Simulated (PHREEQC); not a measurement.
PHREEQC input (ion-association model, phreeqc.dat):

```
SOLUTION 1
  temp 65
  units mmol/kgw
  pH 7 charge
  Cl 21
  Na 19
END
```

Output (species under 1e-12 mol/kgw left out):

```
Initial solution 1.

-----------------------------Solution composition------------------------------

	Elements           Molality       Moles

	Cl                2.100e-02   2.100e-02
	Na                1.900e-02   1.900e-02

----------------------------Description of solution----------------------------

                                       pH  =   2.755      Charge balance
                                       pe  =   4.000
    Specific Conductance (µS/cm,  65°C)  = 6014
                        Density (g/cm³)  =   0.98134
                               Volume (L)  =   1.02022
                        Activity of water  =   0.999
                 Ionic strength (mol/kgw)  =   2.100e-02
                       Mass of water (kg)  =   1.000e+00
                 Total alkalinity (eq/kg)  =  -2.000e-03
                       Temperature (°C)  =  65.00
                  Electrical balance (eq)  =   1.792e-11
 Percent error, 100*(Cat-|An|)/(Cat+|An|)  =   0.00
                               Iterations  =   6
                                  Total H  = 1.110144e+02
                                  Total O  = 5.550622e+01

----------------------------Distribution of species----------------------------

                                               Log       Log       Log    mole V
   Species          Molality    Activity  Molality  Activity     Gamma  cm³/mol

   H+              2.000e-03   1.760e-03    -2.699    -2.755    -0.056      0.00
   OH-             8.354e-11   7.138e-11   -10.078   -10.146    -0.068     -3.90
   H2O             5.551e+01   9.993e-01     1.744    -0.000     0.000     18.37
Cl            2.100e-02
   Cl-             2.100e-02   1.797e-02    -1.678    -1.745    -0.068     18.08
Na            1.900e-02
   Na+             1.900e-02   1.636e-02    -1.721    -1.786    -0.065     -0.02

------------------------------Saturation indices-------------------------------

  Phase               SI** log IAP   log K(338 K,   1 atm)

  H2(g)           -13.67    -16.81   -3.14  H2
  H2O(g)           -0.61     -0.00    0.61  H2O
  Halite           -5.13     -3.53    1.60  NaCl
  O2(g)           -44.30    -47.38   -3.08  O2

**For a gas, SI = log10(fugacity). Fugacity = pressure * phi / 1 atm.
  For ideal gases, phi = 1.
```

No solid was allowed to form. At this temperature some constants are extrapolated from 25 °C, and those without enthalpy data are left unchanged. Rows of some solids may be left out of the saturation table. The pe isn't typed and stays at its default of 4, so the indices of metals, sulfur and redox gases mean little. Solids whose constants lack an enthalpy keep their 25 °C log K in the table.
